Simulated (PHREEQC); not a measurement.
PHREEQC input (ion-association model, phreeqc.dat):

```
SOLUTION 1
  temp 29
  units mmol/kgw
  pH 7 charge
  S(6) 1
  Fe(2) 1
  Cl 131.62
  Cu(2) 36
  Na 17
  Fe(3) 0.54
END
```

Output (species under 1e-12 mol/kgw left out):

```
Initial solution 1.

-----------------------------Solution composition------------------------------

	Elements           Molality       Moles

	Cl                1.316e-01   1.316e-01
	Cu(2)             3.600e-02   3.600e-02
	Fe(2)             1.000e-03   1.000e-03
	Fe(3)             5.400e-04   5.400e-04
	Na                1.700e-02   1.700e-02
	S(6)              1.000e-03   1.000e-03

----------------------------Description of solution----------------------------

                                       pH  =   1.486      Charge balance
                                       pe  =   4.000
    Specific Conductance (µS/cm,  29°C)  = 24184
                        Density (g/cm³)  =   1.00195
                               Volume (L)  =   1.00561
                        Activity of water  =   0.996
                 Ionic strength (mol/kgw)  =   1.607e-01
                       Mass of water (kg)  =   1.000e+00
                 Total alkalinity (eq/kg)  =  -4.208e-02
                       Temperature (°C)  =  29.00
                  Electrical balance (eq)  =   2.157e-12
 Percent error, 100*(Cat-|An|)/(Cat+|An|)  =   0.00
                               Iterations  =  14
                                  Total H  = 1.110535e+02
                                  Total O  = 5.551024e+01

---------------------------------Redox couples---------------------------------

	Redox couple             pe  Eh (volts)

	Fe(2)/Fe(3)         11.8223      0.7087

----------------------------Distribution of species----------------------------

                                               Log       Log       Log    mole V
   Species          Molality    Activity  Molality  Activity     Gamma  cm³/mol

   H+              4.058e-02   3.267e-02    -1.392    -1.486    -0.094      0.00
   H2O             5.551e+01   9.962e-01     1.744    -0.002     0.000     18.09
Cl            1.316e-01
   Cl-             1.265e-01   9.235e-02    -0.898    -1.035    -0.136     18.52
   CuCl+           4.450e-03   3.263e-03    -2.352    -2.486    -0.135      0.11
   FeCl+2          2.539e-04   8.098e-05    -3.595    -4.092    -0.496     (0)
   CuCl2           1.627e-04   1.689e-04    -3.788    -3.772     0.016     35.39
   FeCl+           5.496e-05   4.148e-05    -4.260    -4.382    -0.122     (0)
   FeCl2+          3.922e-05   2.948e-05    -4.406    -4.531    -0.124     (0)
   FeCl3           2.623e-07   2.722e-07    -6.581    -6.565     0.016     (0)
   CuCl3-          8.094e-08   5.935e-08    -7.092    -7.227    -0.135     (0)
   CuCl4-2         9.436e-11   3.010e-11   -10.025   -10.521    -0.496     (0)
Cu(2)         3.600e-02
   Cu+2            3.118e-02   1.082e-02    -1.506    -1.966    -0.460    -25.84
   CuCl+           4.450e-03   3.263e-03    -2.352    -2.486    -0.135      0.11
   CuSO4           2.059e-04   2.136e-04    -3.686    -3.670     0.016     13.56
   CuCl2           1.627e-04   1.689e-04    -3.788    -3.772     0.016     35.39
   CuCl3-          8.094e-08   5.935e-08    -7.092    -7.227    -0.135     (0)
   CuOH+           4.500e-09   3.299e-09    -8.347    -8.482    -0.135     (0)
   CuCl4-2         9.436e-11   3.010e-11   -10.025   -10.521    -0.496     (0)
   Cu2(OH)2+2      2.172e-11   7.048e-12   -10.663   -11.152    -0.489     (0)
Fe(2)         1.000e-03
   Fe+2            9.377e-04   3.254e-04    -3.028    -3.488    -0.460    -21.07
   FeCl+           5.496e-05   4.148e-05    -4.260    -4.382    -0.122     (0)
   FeSO4           5.640e-06   5.853e-06    -5.249    -5.233     0.016     15.01
   FeHSO4+         1.693e-06   1.278e-06    -5.771    -5.894    -0.122     (0)
   FeOH+           5.607e-12   4.214e-12   -11.251   -11.375    -0.124     (0)
Fe(3)         5.400e-04
   FeCl+2          2.539e-04   8.098e-05    -3.595    -4.092    -0.496     (0)
   Fe+3            1.802e-04   2.562e-05    -3.744    -4.591    -0.847     (0)
   FeCl2+          3.922e-05   2.948e-05    -4.406    -4.531    -0.124     (0)
   FeSO4+          3.839e-05   2.885e-05    -4.416    -4.540    -0.124     (0)
   FeOH+2          1.995e-05   6.363e-06    -4.700    -5.196    -0.496     (0)
   FeHSO4+2        7.790e-06   2.527e-06    -5.108    -5.597    -0.489     (0)
   FeCl3           2.623e-07   2.722e-07    -6.581    -6.565     0.016     (0)
   Fe(OH)2+        9.843e-08   7.463e-08    -7.007    -7.127    -0.120     (0)
   Fe2(OH)2+4      8.356e-08   9.258e-10    -7.078    -9.033    -1.955     (0)
   Fe(SO4)2-       7.993e-08   6.032e-08    -7.097    -7.220    -0.122     (0)
   Fe3(OH)4+5      1.139e-11   1.003e-14   -10.943   -13.999    -3.055     (0)
Na            1.700e-02
   Na+             1.699e-02   1.287e-02    -1.770    -1.890    -0.121     -0.80
   NaSO4-          8.209e-06   6.224e-06    -5.086    -5.206    -0.120     17.01
S(6)          1.000e-03
   HSO4-           4.328e-04   3.267e-04    -3.364    -3.486    -0.122     40.87
   SO4-2           2.994e-04   9.411e-05    -3.524    -4.026    -0.503     16.41
   CuSO4           2.059e-04   2.136e-04    -3.686    -3.670     0.016     13.56
   FeSO4+          3.839e-05   2.885e-05    -4.416    -4.540    -0.124     (0)
   NaSO4-          8.209e-06   6.224e-06    -5.086    -5.206    -0.120     17.01
   FeHSO4+2        7.790e-06   2.527e-06    -5.108    -5.597    -0.489     (0)
   FeSO4           5.640e-06   5.853e-06    -5.249    -5.233     0.016     15.01
   FeHSO4+         1.693e-06   1.278e-06    -5.771    -5.894    -0.122     (0)
   Fe(SO4)2-       7.993e-08   6.032e-08    -7.097    -7.220    -0.122     (0)

------------------------------Saturation indices-------------------------------

  Phase               SI** log IAP   log K(302 K,   1 atm)

  Fe(OH)3(a)       -5.03     -0.14    4.89  Fe(OH)3
  Goethite          1.00     -0.14   -1.14  FeOOH
  H2(g)           -11.03    -14.14   -3.11  H2
  H2O(g)           -1.40     -0.00    1.40  H2O
  Halite           -4.50     -2.92    1.57  NaCl
  Hematite          4.03     -0.27   -4.31  Fe2O3
  Melanterite      -5.36     -7.53   -2.16  FeSO4:7H2O
  O2(g)           -59.91    -62.83   -2.92  O2

**For a gas, SI = log10(fugacity). Fugacity = pressure * phi / 1 atm.
  For ideal gases, phi = 1.
```

No solid was allowed to form. Examples of supersaturated solids here: Hematite (slow to form), Goethite (slow to form). Others may be too. Rows of some solids may be left out of the saturation table. The pe isn't typed and stays at its default of 4, so the indices of metals, sulfur and redox gases mean little. The printed conductance leaves out ions that have no diffusion coefficient in the database.
